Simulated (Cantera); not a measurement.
A perfectly stirred reactor is fed with C2H6 : O2 : N2 = 0.0025 : 0.0032 : 1 (molar parts), at 500000 Pa; it is held at 1575 K, and followed from long to short residence time.

Computed with Cantera and GRI-Mech 3.0 (53 species, 325 reactions).

### Question
What does this change do: 0.072 parts H2 added?

### Answer
```json
[
 {"quantity": "x(C2H6) at τ = 3.30 s", "before": "7.34e-7", "after": "2.80e-7"},
 {"quantity": "x(O2) at τ = 3.30 s", "before": "2.03e-5", "after": "4.99e-6"},
 {"quantity": "x(H2O) at τ = 3.30 s", "before": "0.00265", "after": "0.00511"},
 {"quantity": "x(NO2) at τ = 3.30 s", "before": "3.08e-12", "after": "<1e-12"},
 {"quantity": "x(CH3) at τ = 3.30 s", "before": "4.64e-6", "after": "2.68e-6"},
 {"quantity": "x(C2H6) at τ = 27.0 ms", "before": "2.35e-5", "after": "7.75e-6"},
 {"quantity": "x(O2) at τ = 27.0 ms", "before": "0.000375", "after": "0.000153"},
 {"quantity": "x(H2O) at τ = 27.0 ms", "before": "0.00268", "after": "0.00502"},
 {"quantity": "x(NO2) at τ = 27.0 ms", "before": "5.71e-11", "after": "<1e-12"},
 {"quantity": "x(CH3) at τ = 27.0 ms", "before": "2.45e-5", "after": "9.78e-6"}
]
```

### Question
What does this change do: temperature 1575 to 1623 K?

### Answer
```
quantity                  before     after
----------------------  --------  --------
x(C2H6) at τ = 3.30 s    7.34e-7   3.62e-7
x(O2) at τ = 3.30 s      2.03e-5   1.15e-5
x(H2O) at τ = 3.30 s     0.00265   0.00250
x(NO2) at τ = 3.30 s    3.08e-12  3.39e-12
x(CH3) at τ = 3.30 s     4.64e-6   4.95e-6
x(C2H6) at τ = 27.0 ms   2.35e-5   1.58e-5
x(O2) at τ = 27.0 ms    0.000375  0.000313
x(H2O) at τ = 27.0 ms    0.00268   0.00272
x(NO2) at τ = 27.0 ms   5.71e-11  5.33e-11
x(CH3) at τ = 27.0 ms    2.45e-5   3.03e-5
```
